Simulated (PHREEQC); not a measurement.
PHREEQC input (ion-association model, phreeqc.dat):

```
SOLUTION 1
  temp 25
  units mol/kgw
  pH 7 charge
  Cl 0.043631
  Fe(3) 0.0032
  Ca 0.017
  S(6) 0.089
  Na 0.178
END
```

Output (species under 1e-12 mol/kgw left out):

```
Initial solution 1.

-----------------------------Solution composition------------------------------

	Elements           Molality       Moles

	Ca                1.700e-02   1.700e-02
	Cl                4.363e-02   4.363e-02
	Fe(3)             3.200e-03   3.200e-03
	Na                1.780e-01   1.780e-01
	S(6)              8.900e-02   8.900e-02

----------------------------Description of solution----------------------------

                                       pH  =   3.503      Charge balance
                                       pe  =   4.000
    Specific Conductance (µS/cm,  25°C)  = 15925
                        Density (g/cm³)  =   1.01016
                               Volume (L)  =   1.00486
                        Activity of water  =   0.995
                 Ionic strength (mol/kgw)  =   2.604e-01
                       Mass of water (kg)  =   1.000e+00
                 Total alkalinity (eq/kg)  =  -6.431e-03
                       Temperature (°C)  =  25.00
                  Electrical balance (eq)  =  -3.788e-12
 Percent error, 100*(Cat-|An|)/(Cat+|An|)  =  -0.00
                               Iterations  =  10
                                  Total H  = 1.110147e+02
                                  Total O  = 5.586331e+01

----------------------------Distribution of species----------------------------

                                               Log       Log       Log    mole V
   Species          Molality    Activity  Molality  Activity     Gamma  cm³/mol

   H+              3.989e-04   3.141e-04    -3.399    -3.503    -0.104      0.00
   OH-             4.677e-11   3.206e-11   -10.330   -10.494    -0.164     -3.37
   H2O             5.551e+01   9.948e-01     1.744    -0.002     0.000     18.07
Ca            1.700e-02
   Ca+2            9.193e-03   2.755e-03    -2.037    -2.560    -0.523    -17.11
   CaSO4           7.784e-03   8.265e-03    -2.109    -2.083     0.026      7.50
   CaHSO4+         2.315e-05   1.706e-05    -4.635    -4.768    -0.132     (0)
   CaOH+           1.964e-12   1.448e-12   -11.707   -11.839    -0.132     (0)
Cl            4.363e-02
   Cl-             4.361e-02   3.035e-02    -1.360    -1.518    -0.157     18.51
   FeCl+2          2.169e-05   5.887e-06    -4.664    -5.230    -0.566     (0)
   FeCl2+          1.106e-06   7.982e-07    -5.956    -6.098    -0.142     (0)
   FeCl3           2.282e-09   2.423e-09    -8.642    -8.616     0.026     (0)
Fe(3)         3.200e-03
   FeSO4+          1.646e-03   1.188e-03    -2.783    -2.925    -0.142     (0)
   Fe(SO4)2-       5.951e-04   4.386e-04    -3.225    -3.358    -0.132     (0)
   FeOH+2          4.839e-04   1.313e-04    -3.315    -3.882    -0.566     (0)
   Fe(OH)2+        1.887e-04   1.377e-04    -3.724    -3.861    -0.137     (0)
   Fe2(OH)2+4      6.117e-05   4.643e-07    -4.213    -6.333    -2.120     (0)
   Fe+3            5.514e-05   6.423e-06    -4.259    -5.192    -0.934     (0)
   Fe3(OH)4+5      2.742e-05   1.336e-08    -4.562    -7.874    -3.312     (0)
   FeCl+2          2.169e-05   5.887e-06    -4.664    -5.230    -0.566     (0)
   FeHSO4+2        3.386e-06   9.995e-07    -5.470    -6.000    -0.530     (0)
   FeCl2+          1.106e-06   7.982e-07    -5.956    -6.098    -0.142     (0)
   Fe(OH)3         5.293e-08   5.620e-08    -7.276    -7.250     0.026     (0)
   FeCl3           2.282e-09   2.423e-09    -8.642    -8.616     0.026     (0)
Na            1.780e-01
   Na+             1.640e-01   1.207e-01    -0.785    -0.918    -0.133     -0.86
   NaSO4-          1.398e-02   1.021e-02    -1.855    -1.991    -0.137     18.16
S(6)          8.900e-02
   SO4-2           6.367e-02   1.687e-02    -1.196    -1.773    -0.577     16.32
   NaSO4-          1.398e-02   1.021e-02    -1.855    -1.991    -0.137     18.16
   CaSO4           7.784e-03   8.265e-03    -2.109    -2.083     0.026      7.50
   FeSO4+          1.646e-03   1.188e-03    -2.783    -2.925    -0.142     (0)
   HSO4-           6.990e-04   5.153e-04    -3.155    -3.288    -0.132     40.71
   Fe(SO4)2-       5.951e-04   4.386e-04    -3.225    -3.358    -0.132     (0)
   CaHSO4+         2.315e-05   1.706e-05    -4.635    -4.768    -0.132     (0)
   FeHSO4+2        3.386e-06   9.995e-07    -5.470    -6.000    -0.530     (0)

------------------------------Saturation indices-------------------------------

  Phase               SI** log IAP   log K(298 K,   1 atm)

  Fe(OH)3(a)        0.42      5.31    4.89  Fe(OH)3
  Goethite          6.31      5.31   -1.00  FeOOH
  Gypsum            0.24     -4.34   -4.58  CaSO4:2H2O
  H2(g)           -15.05    -18.16   -3.10  H2
  H2O(g)           -1.51     -0.00    1.50  H2O
  Halite           -4.01     -2.44    1.57  NaCl
  Hematite         14.63     10.63   -4.01  Fe2O3
  O2(g)           -53.18    -56.07   -2.89  O2

**For a gas, SI = log10(fugacity). Fugacity = pressure * phi / 1 atm.
  For ideal gases, phi = 1.
```

This is a speciation only: nothing precipitates in the calculation. Saturation is exceeded, for instance for Fe(OH)3(a), Gypsum; the values hold only as long as no solid forms. Complexes and solids missing from the database can't appear. Rows of some solids may be left out of the saturation table. The pe isn't typed and stays at its default of 4, so the indices of metals, sulfur and redox gases mean little.
